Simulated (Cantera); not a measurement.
Stirred combustor or abatement burner

A perfectly stirred reactor is fed with C₂H₆ : O₂ : N₂ = 1 : 2.69 : 10.1 (molar parts), at 9.87 atm; it is adiabatic with a 600 K inlet, and is followed from long to short residence time, starting on the burning branch (τ in s: 0.079, 0.026, 0.0086, 0.0028, 0.00093, 0.00031, 0.0001, 3.3e-05, 1.1e-05).

Cantera simulation using GRI-Mech 3.0 (53 species, 325 reactions); the numbers are that mechanism's predictions, not measurements.

```
τ (s)    T (K)    x C₂H₆      x O₂    x C₂H₄     x HCN     x CH₃
-------  -----  --------  --------  --------  --------  --------
0.079     2330   7.02e-8   3.12e-5   1.37e-7   1.25e-6   3.67e-6
0.026     2328   2.07e-7   6.07e-5   4.04e-7   3.50e-6   9.33e-6
0.0086    2325   5.96e-7  0.000130   1.15e-6   8.73e-6   2.10e-5
0.0028    2319   1.68e-6  0.000287   3.14e-6   1.89e-5   4.24e-5
0.00093   2309   4.51e-6  0.000615   7.89e-6   3.54e-5   7.81e-5
0.00031   2292   1.19e-5   0.00132   1.91e-5   6.10e-5  0.000144
0.00010   2263   3.42e-5   0.00303   5.02e-5   9.93e-5  0.000298
3.3e-5    2202  0.000118   0.00799  0.000174  0.000125  0.000718
1.1e-5     600    0.0725     0.195    <1e-12    <1e-12    <1e-12
```
x: mole fraction; the columns are a selection and need not sum to one.
